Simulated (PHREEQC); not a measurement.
Part of a PHREEQC output (ion-association model, phreeqc.dat) (species under 1e-09 mol/kgw left out):

```
Initial solution 1.

-----------------------------Solution composition------------------------------

	Elements           Molality       Moles

	B                 9.700e-05   9.700e-05
	K                 4.200e-04   4.200e-04
	N(5)              2.900e-01   2.900e-01
	S(6)              2.100e-04   2.100e-04

----------------------------Description of solution----------------------------

                                       pH  =   0.644      Charge balance
                                       pe  =   4.000
    Specific Conductance (µS/cm,  25°C)  = 92746
                        Density (g/cm³)  =   1.00656
                               Volume (L)  =   1.01168
                        Activity of water  =   0.990
                 Ionic strength (mol/kgw)  =   2.903e-01
                       Mass of water (kg)  =   1.000e+00
                 Total alkalinity (eq/kg)  =  -2.900e-01
                       Temperature (°C)  =  25.00
                  Electrical balance (eq)  =  -1.280e-17
 Percent error, 100*(Cat-|An|)/(Cat+|An|)  =  -0.00
                               Iterations  =   9
                                  Total H  = 1.113027e+02
                                  Total O  = 5.637735e+01

----------------------------Distribution of species----------------------------

                                               Log       Log       Log    mole V
   Species          Molality    Activity  Molality  Activity     Gamma  cm³/mol

   H+              2.898e-01   2.271e-01    -0.538    -0.644    -0.106      0.00
   H2O             5.551e+01   9.901e-01     1.744    -0.004     0.000     18.07
B             9.700e-05
   H3BO3           9.700e-05   1.037e-04    -4.013    -3.984     0.029     39.23
K             4.200e-04
   K+              4.200e-04   2.870e-04    -3.377    -3.542    -0.165      9.42
   KSO4-           1.721e-08   1.246e-08    -7.764    -7.905    -0.141     34.58
N(5)          2.900e-01
   NO3-            2.900e-01   1.918e-01    -0.538    -0.717    -0.179     29.99
S(6)          2.100e-04
   HSO4-           1.857e-04   1.363e-04    -3.731    -3.865    -0.134     40.73
   SO4-2           2.429e-05   6.176e-06    -4.615    -5.209    -0.595     16.43
   KSO4-           1.721e-08   1.246e-08    -7.764    -7.905    -0.141     34.58

------------------------------Saturation indices-------------------------------

  Phase               SI** log IAP   log K(298 K,   1 atm)

  H2(g)            -9.34    -12.44   -3.10  H2
  H2O(g)           -1.51     -0.00    1.50  H2O
  O2(g)           -64.62    -67.51   -2.89  O2

**For a gas, SI = log10(fugacity). Fugacity = pressure * phi / 1 atm.
  For ideal gases, phi = 1.
```

Problem. What share of the S does its main species hold, and what mean charge does dissolved S carry?

Solution. HSO4- holds 88 % of the S; over all its species the charge per S is -1.12.

This is a speciation only: nothing precipitates in the calculation. Rows of some solids may be left out of the saturation table. The pe isn't typed and stays at its default of 4, so the indices of metals, sulfur and redox gases mean little.
